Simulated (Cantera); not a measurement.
What does this Cantera script print?

```python
import numpy as np
import cantera as ct

gas = ct.Solution("gri30.yaml")
gas.TPX = 350, 500000, {'C2H4': 1, 'O2': 2.5, 'N2': 9.4}
flame = ct.FreeFlame(gas, width=0.013)
flame.set_refine_criteria(ratio=3, slope=0.08, curve=0.16)
flame.transport_model = "mixture-averaged"
flame.solve(loglevel=0, auto=True)
z, T = flame.grid, flame.T
thick = (T[-1] - T[0]) / np.gradient(T, z).max()
show = ['C2H4', 'O2', 'NO', 'OH', 'C2H', 'H2O']
print(f"laminar burning velocity  {flame.velocity[0] * 100:.3f} cm/s")
print(f"burnt temperature         {T[-1]:.1f} K")
print(f"thermal thickness         {thick * 1e3:.4f} mm")
print(f"grid points               {len(z)}")
z0 = z[flame.heat_release_rate.argmax()]
print(f"{'z/mm':>9s}{'T/K':>9s}{'u/(m/s)':>9s}" + "".join(f"{s:>11s}" for s in show))
rows = []
for k in (-3, -2, -1.5, -1, -0.5, -0.25, 0, 0.25, 0.5, 1, 2, 4, 8):
    zz = z0 + k * thick
    rows.append([k * thick, np.interp(zz, z, T), np.interp(zz, z, flame.velocity),
                 *(np.interp(zz, z, flame.X[gas.species_index(s)]) for s in show)])
    print(f"{rows[-1][0] * 1e3:9.3f}{rows[-1][1]:9.1f}{rows[-1][2]:9.3f}" + "".join(f"{x:11.3e}" for x in rows[-1][3:]))
```

Result:

```
laminar burning velocity  86.139 cm/s
burnt temperature         2420.4 K
thermal thickness         0.0548 mm
grid points               152
     z/mm      T/K  u/(m/s)       C2H4         O2         NO         OH        C2H        H2O
   -0.165    350.1    0.862  7.748e-02  1.937e-01  2.816e-11  5.088e-12  1.304e-28  6.777e-06
   -0.110    350.6    0.864  7.740e-02  1.935e-01  3.061e-10  1.767e-10  4.213e-26  6.506e-05
   -0.082    352.7    0.871  7.726e-02  1.930e-01  1.496e-09  2.312e-09  4.495e-24  2.791e-04
   -0.055    377.3    0.936  7.654e-02  1.907e-01  1.961e-08  9.370e-08  1.197e-20  2.501e-03
   -0.027    724.2    1.831  6.454e-02  1.628e-01  1.024e-06  3.781e-05  6.210e-12  2.829e-02
   -0.014   1203.1    3.099  4.083e-02  1.199e-01  4.787e-06  4.161e-04  3.897e-08  6.039e-02
    0.000   1658.1    4.347  1.429e-02  7.306e-02  1.173e-05  1.423e-03  2.392e-06  9.161e-02
    0.014   1936.8    5.117  2.206e-03  4.049e-02  2.354e-05  3.359e-03  8.899e-06  1.107e-01
    0.027   2063.9    5.448  1.551e-04  2.302e-02  3.809e-05  5.571e-03  4.508e-06  1.189e-01
    0.055   2150.0    5.633  2.486e-07  1.087e-02  5.752e-05  7.420e-03  7.825e-08  1.216e-01
    0.110   2227.7    5.792  3.739e-12  6.060e-03  7.188e-05  7.115e-03  2.464e-11  1.220e-01
    0.219   2300.9    5.954  9.054e-18  3.626e-03  8.544e-05  5.854e-03  5.184e-16  1.256e-01
    0.439   2358.9    6.081  4.450e-21  1.877e-03  1.004e-04  4.286e-03  4.126e-19  1.294e-01
```

Model: GRI-Mech 3.0 (53 species, 325 reactions), integrated in Cantera. GRI-Mech 3.0 was tuned for natural gas; its chemistry of ethylene as a main component is partial and can be far from experiment. Burning velocities carry a grid error of a few per cent, more on coarse grids.
